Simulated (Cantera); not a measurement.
**Dilute partial oxidation**

An isothermal, constant-pressure homogeneous reactor starts with 0.238 % C₂H₄, 0.447 % O₂, 99.3 % N₂, equivalence ratio 1.6, at 1175 K and 2.80 bar.

Computed with Cantera and GRI-Mech 3.0 (53 species, 325 reactions). GRI-Mech 3.0 was tuned for natural gas; its chemistry of ethylene as a main component is partial and can be far from experiment.

```tsv
t (s)	x C₂H₄	x O₂	x CO₂	x CH₂	x HCN	x OH
4.00e-6	0.00238	0.00447	<1e-12	<1e-12	<1e-12	<1e-12
1.80e-5	0.00238	0.00447	<1e-12	<1e-12	<1e-12	<1e-12
8.07e-5	0.00238	0.00447	<1e-12	<1e-12	<1e-12	<1e-12
0.000362	0.00238	0.00447	<1e-12	<1e-12	<1e-12	9.50e-12
0.00163	0.00176	0.00386	2.19e-5	9.59e-8	2.87e-9	4.13e-6
0.00731	0.000604	0.00209	0.000184	1.76e-8	9.88e-9	6.58e-7
0.0328	0.000142	0.000936	0.000423	4.94e-9	1.50e-8	1.59e-7
0.147	2.61e-5	0.000306	0.000673	6.86e-10	1.78e-8	2.93e-8
0.662	8.73e-6	7.53e-5	0.000848	5.59e-11	1.81e-8	4.18e-9
2.97	3.62e-6	1.64e-5	0.000953	3.99e-12	1.80e-8	7.22e-10
13.4	1.78e-6	3.22e-6	0.00103	<1e-12	1.79e-8	1.56e-10
60.0	1.39e-6	4.33e-7	0.00111	<1e-12	1.79e-8	4.82e-11
```
x: mole fraction; the columns are a selection and need not sum to one.

Equilibrium at this temperature and pressure: C₂H₄ <1e-12, O₂ <1e-12, CO₂ 0.00194, CH₂ <1e-12, HCN 1.33e-9, OH 2.27e-11 (gas phase only).
